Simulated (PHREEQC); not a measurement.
Part of a PHREEQC output (ion-association model, wateq4f.dat) (species under 1e-09 mol/kgw left out):

```
Initial solution 1.

-----------------------------Solution composition------------------------------

	Elements           Molality       Moles

	Ag                8.100e-02   8.100e-02
	Cl                3.700e-05   3.700e-05
	N(5)              8.100e-02   8.100e-02
	Na                3.700e-05   3.700e-05

----------------------------Description of solution----------------------------

                                       pH  =   6.627      Charge balance
                                       pe  =   4.000
                        Activity of water  =   0.997
                 Ionic strength (mol/kgw)  =   7.905e-02
                       Mass of water (kg)  =   1.000e+00
                 Total alkalinity (eq/kg)  =   2.229e-17
                       Temperature (°C)  =  13.00
                  Electrical balance (eq)  =  -3.356e-13
 Percent error, 100*(Cat-|An|)/(Cat+|An|)  =  -0.00
                               Iterations  =   4
                                  Total H  = 1.110124e+02
                                  Total O  = 5.574922e+01

----------------------------Distribution of species----------------------------

                                               Log       Log       Log    mole V
   Species          Molality    Activity  Molality  Activity     Gamma  cm³/mol

   H+              2.820e-07   2.362e-07    -6.550    -6.627    -0.077      0.00
   OH-             2.051e-08   1.606e-08    -7.688    -7.794    -0.106     (0)
   H2O             5.551e+01   9.973e-01     1.744    -0.001     0.000     18.03
Ag            8.100e-02
   Ag+             7.902e-02   6.307e-02    -1.102    -1.200    -0.098     (0)
   AgNO3           1.948e-03   1.984e-03    -2.710    -2.703     0.008     (0)
   AgCl            3.666e-05   3.734e-05    -4.436    -4.428     0.008     (0)
   AgOH            2.615e-07   2.663e-07    -6.583    -6.575     0.008     (0)
   AgCl2-          1.344e-09   1.073e-09    -8.872    -8.970    -0.098     (0)
Cl            3.700e-05
   AgCl            3.666e-05   3.734e-05    -4.436    -4.428     0.008     (0)
   Cl-             3.351e-07   2.630e-07    -6.475    -6.580    -0.105     (0)
   AgCl2-          1.344e-09   1.073e-09    -8.872    -8.970    -0.098     (0)
N(5)          8.100e-02
   NO3-            7.905e-02   6.133e-02    -1.102    -1.212    -0.110     (0)
   AgNO3           1.948e-03   1.984e-03    -2.710    -2.703     0.008     (0)
Na            3.700e-05
   Na+             3.700e-05   2.960e-05    -4.432    -4.529    -0.097     (0)

------------------------------Saturation indices-------------------------------

  Phase               SI** log IAP   log K(286 K,   1 atm)

  Ag2O             -2.05     10.85   12.90  Ag2O
  AgMetal           9.09     -5.20  -14.29  Ag
  Cerargyrite       2.45     -7.78  -10.23  AgCl
  H2(g)           -21.25    -24.35   -3.10  H2
  H2O(g)           -1.83     -0.00    1.83  H2O
  Halite          -12.66    -11.11    1.55  NaCl
  O2(g)           -44.92    -47.72   -2.79  O2

**For a gas, SI = log10(fugacity). Fugacity = pressure * phi / 1 atm.
  For ideal gases, phi = 1.
```

Problem. What share of the Ag does its main species hold, and what mean charge does dissolved Ag carry?

Solution. Ag+ holds 98 % of the Ag; over all its species the charge per Ag is 0.98.

This is a speciation only: nothing precipitates in the calculation. Examples of supersaturated solids here: Cerargyrite. Others may be too. Away from 25 °C the constants follow the database's enthalpies or fits; those with neither stay at their 25 °C values. Rows of some solids may be left out of the saturation table. The pe isn't typed and stays at its default of 4, so the indices of metals, sulfur and redox gases mean little. Solids whose constants lack an enthalpy keep their 25 °C log K in the table.
